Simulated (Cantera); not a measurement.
Input (Python, Cantera) and output of one run.

```python
import numpy as np
import cantera as ct

gas_names = """
    Electron C C+ C- CCL CCL2 CCL3 CCL4 CH CH+ CHCL CHCL3 CH2 CH2CL2 CH3 CH3CL CH4 C2 C2+ C2- C2CL2
    C2CL4 C2CL6 C2H C2HCL C2H2,acetylene C2H2,vinylidene C2H3,vinyl C2H4 C2H5 C2H6 C3 C3H3,propargyl
    C3H4,allene C3H4,propyne C3H4,cyclo- C3H5,allyl C3H6,propylene C3H6,cyclo- C3H7,n-propyl
    C3H7,i-propyl C3H8 C4 C4H2 C4H4,1,3-cyclo- C4H6,butadiene C4H6,2-butyne C4H6,cyclo- C4H8,1-butene
    C4H8,cis2-buten C4H8,tr2-butene C4H8,isobutene C4H8,cyclo- C4H9,n-butyl C4H9,i-butyl C4H9,s-butyl
    C4H9,t-butyl C4H10,isobutane C4H10,n-butane C5 C5H6,1,3cyclo- C5H8,cyclo- C5H10,1-pentene
    C5H10,cyclo- C5H11,pentyl C5H11,t-pentyl C5H12,n-pentane C5H12,i-pentane CH3C(CH3)2CH3 C6H2
    C6H5,phenyl C6H6 C6H10,cyclo- C6H12,1-hexene C6H12,cyclo- C6H13,n-hexyl C7H7,benzyl C7H8
    C7H14,1-heptene C7H15,n-heptyl C7H16,n-heptane C8H8,styrene C8H10,ethylbenz C8H16,1-octene
    C8H17,n-octyl C8H18,isooctane C8H18,n-octane C9H19,n-nonyl C10H8,naphthale C10H21,n-decyl
    C12H9,o-bipheny C12H10,bipheny CL CL+ CL- CL2 H H+ H- HCL H2 H2+ H2-
""".split()
cond_names = """
    C(gr) C6H6(L) C7H8(L) C8H18(L),n-octa
""".split()


def load(file, names, dense=False):
    # The tables refer to 1 bar. Condensed volumes are neglected.
    table = {s.name: s for s in ct.Species.list_from_file(file)}
    out = []
    for n in names:
        d = dict(table[n].input_data)
        d["thermo"] = dict(d["thermo"], **{"reference-pressure": 1e5})
        if dense:
            d["equation-of-state"] = {"model": "constant-volume", "density": "1e6 g/cm^3"}
        out.append(ct.Species.from_dict(d))
    return out


gas = ct.Solution(thermo="ideal-gas", species=load("nasa_gas.yaml", gas_names))
cond = {s.name: ct.Solution(thermo="fixed-stoichiometry", species=[s], name=s.name)
        for s in load("nasa_condensed.yaml", cond_names, dense=True)}
atoms = {
    'CH3Cl': {'C': 1, 'H': 3, 'CL': 1},
    'H2': {'H': 2},
}
top_T = {'C(gr)': 4500}  # K; cautious upper limits of use, not melting points


def equilibrate(T, P, feed):
    n = {}
    for name, mol in feed.items():
        for a, k in atoms[name].items():
            n[a] = n.get(a, 0.0) + k * mol
    gas.TPX = T, P, n
    mass = sum(n.values()) * gas.mean_molecular_weight
    gas.equilibrate("TP")
    valid = [c for c in cond.values() if c.min_temp <= T <= top_T.get(c.name, c.max_temp)]
    mix = ct.Mixture([(gas, mass / gas.mean_molecular_weight)] + [(c, 0.0) for c in valid])
    mix.T, mix.P = T, P
    mix.equilibrate("TP", solver="vcs", rtol=1e-11, max_steps=5000)
    return mix


results = []
feed = {'CH3Cl': 1, 'H2': 3.6}  # mol
P = 1000  # Pa
for T in [2000, 2250, 2500, 2750, 3000, 3250, 3500, 3750, 4000, 4250, 4500, 4750, 5000]:
    mix = equilibrate(T, P, feed)
    results.append((T, P, feed, dict(zip(mix.species_names, mix.species_moles))))

top = {s: max(r[3][s] / sum(r[3][g] for g in gas_names) for r in results) for s in gas_names}
cols = sorted((s for s in top if top[s] > 1e-06), key=lambda s: -top[s])[:7]
seen = [c for c in cond_names if any(r[3].get(c, 0) > 1e-12 for r in results)]
print("log10 of partial pressures in bar; condensed amounts in mol")
print(f"{'T/K':>10s}" + "".join(f"{s[:9]:>10s}" for s in cols + seen))
for T, P, feed, n in results:
    ng = sum(n[g] for g in gas_names)
    print(f"{T:10.4g}" + "".join(f"{np.log10(max(n[s] / ng * P / 1e5, 1e-99)):10.3f}" for s in cols)
          + "".join(f"{n.get(c, 0):10.4g}" for c in seen))
```

Output:

```
log10 of partial pressures in bar; condensed amounts in mol
       T/K         H        H2       HCL        CL         C        C3 C2H2,acet     C(gr)
      2000    -3.835    -2.093    -2.758    -4.628   -10.517   -10.557    -5.207     0.993
      2250    -3.189    -2.119    -2.791    -4.001    -8.439    -8.187    -4.594    0.9701
      2500    -2.698    -2.198    -2.889    -3.540    -6.779    -6.304    -4.163     0.909
      2750    -2.358    -2.385    -3.114    -3.246    -5.423    -4.773    -3.936    0.7565
      3000    -2.174    -2.745    -3.522    -3.118    -4.348    -3.663    -4.056         0
      3250    -2.097    -3.206    -4.020    -3.083    -3.773    -3.734    -4.984         0
      3500    -2.079    -3.700    -4.524    -3.080    -3.367    -4.053    -6.047         0
      3750    -2.079    -4.159    -4.983    -3.085    -3.161    -4.772    -7.293         0
      4000    -2.079    -4.562    -5.384    -3.086    -3.105    -5.772    -8.630         0
      4250    -2.078    -4.917    -5.736    -3.086    -3.092    -6.765    -9.881         0
      4500    -2.078    -5.234    -6.050    -3.086    -3.089    -7.672   -11.009         0
      4750    -2.078    -5.517    -6.332    -3.086    -3.088    -8.490   -12.022         0
      5000    -2.078    -5.772    -6.586    -3.087    -3.088    -9.228   -12.935         0
```

Method: chemical equilibrium by Gibbs-energy minimisation in Cantera with the NASA 1993 tables (ideal gas, pure condensed phases).
